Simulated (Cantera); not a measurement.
Cantera with NASA thermochemical tables; ideal gases at 1 bar, condensed phases pure. Values are per mole of reaction as written; species without (g) are pure solids or liquids, kept so even where they would boil at 1 bar.

Between 723 and 1023 K, where is each reaction favourable under standard conditions?
- 2 CrN + 3 H2(g) + 2 CrO3(g) ⇌ 6 OH(g) + 2 Cr2N


- 2 CrN + 3 H2(g) + 2 CrO3(g) ⇌ 6 OH(g) + 2 Cr2N: ΔG° is 635 kJ at 723 K and 563 kJ at 1023 K; it stays positive (K < 1). ΔH° is 810 kJ and ΔS° 242 J/K at 1023 K.
